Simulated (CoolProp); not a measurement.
A single-stage vapour-compression cycle with the fluid: evaporating at 262.15 K (dew point), condensing at 328.15 K (bubble point), superheat 2 K, subcooling 8 K, compressor efficiency 0.85, no pressure losses. The same conditions are run with several fluids, on thermodynamics alone (safety and materials aside).

Values from CoolProp's reference Helmholtz-energy equation of state of each fluid (R227EA: Lemmon 2016; R11: Jacobsen 1992; isopentane: Lemmon 2006; carbonyl sulfide: Lemmon 2006; R152A: Outcalt 1996; R1132(E): Akasaka 2024).

Q: Rank R227EA, R11, isopentane, carbonyl sulfide, R152A, R1132(E) by cooling COP, highest first.

A: R11 (2.86), isopentane (2.67), R152A (2.65), carbonyl sulfide (2.60), R1132(E) (2.31), R227EA (2.16)

```tsv
fluid	pressure ratio	discharge temperature (K)	refrigerating effect (kJ/kg)	volumetric capacity (kJ/m³)
R227EA	8.19	328.2	63.4	659
R11	11.1	355.5	144	223
isopentane	11.3	328.2	244	171
carbonyl sulfide	5.45	392.5	203	2790
R152A	7.63	359.4	217	1210
R1132(E)	5.89	362.7	159	2960
```

The compression ends wet for: R227EA; isopentane.
